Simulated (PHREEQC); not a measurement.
Part of a PHREEQC output (ion-association model, wateq4f.dat) (species under 1e-09 mol/kgw left out):

```
Initial solution 1.

-----------------------------Solution composition------------------------------

	Elements           Molality       Moles

	Ca                7.450e-02   7.450e-02
	N(5)              1.460e-01   1.460e-01
	S(6)              1.500e-03   1.500e-03

----------------------------Description of solution----------------------------

                                       pH  =   6.912      Charge balance
                                       pe  =   4.000
                        Activity of water  =   0.996
                 Ionic strength (mol/kgw)  =   2.217e-01
                       Mass of water (kg)  =   1.000e+00
                 Total alkalinity (eq/kg)  =  -1.500e-18
                       Temperature (°C)  =  25.00
                  Electrical balance (eq)  =  -1.267e-13
 Percent error, 100*(Cat-|An|)/(Cat+|An|)  =  -0.00
                               Iterations  =   5
                                  Total H  = 1.110124e+02
                                  Total O  = 5.595022e+01

----------------------------Distribution of species----------------------------

                                               Log       Log       Log    mole V
   Species          Molality    Activity  Molality  Activity     Gamma  cm³/mol

   H+              1.542e-07   1.224e-07    -6.812    -6.912    -0.100      0.00
   OH-             1.167e-07   8.151e-08    -6.933    -7.089    -0.156     (0)
   H2O             5.551e+01   9.962e-01     1.744    -0.002     0.000     18.07
Ca            7.450e-02
   Ca+2            7.367e-02   2.303e-02    -1.133    -1.638    -0.505     (0)
   CaSO4           8.270e-04   8.703e-04    -3.082    -3.060     0.022     (0)
   CaOH+           4.145e-08   3.111e-08    -7.382    -7.507    -0.125     (0)
N(5)          1.460e-01
   NO3-            1.460e-01   1.001e-01    -0.836    -1.000    -0.164     (0)
S(6)          1.500e-03
   CaSO4           8.270e-04   8.703e-04    -3.082    -3.060     0.022     (0)
   SO4-2           6.730e-04   1.894e-04    -3.172    -3.723    -0.551     (0)
   HSO4-           3.122e-09   2.253e-09    -8.506    -8.647    -0.142     (0)

------------------------------Saturation indices-------------------------------

  Phase               SI** log IAP   log K(298 K,   1 atm)

  Gypsum           -0.78     -5.36   -4.58  CaSO4:2H2O
  H2(g)           -21.82    -24.97   -3.15  H2
  H2O(g)           -1.51     -0.00    1.51  H2O
  O2(g)           -39.54    -42.43   -2.89  O2
  Portlandite     -10.62     12.18   22.80  Ca(OH)2

**For a gas, SI = log10(fugacity). Fugacity = pressure * phi / 1 atm.
  For ideal gases, phi = 1.
```

### Question
What share of the S does its main species hold, and what mean charge does dissolved S carry?

### Answer
CaSO4 holds 55 % of the S; over all its species the charge per S is -0.90.

No solid was allowed to form. Rows of some solids may be left out of the saturation table. The pe isn't typed and stays at its default of 4, so the indices of metals, sulfur and redox gases mean little.
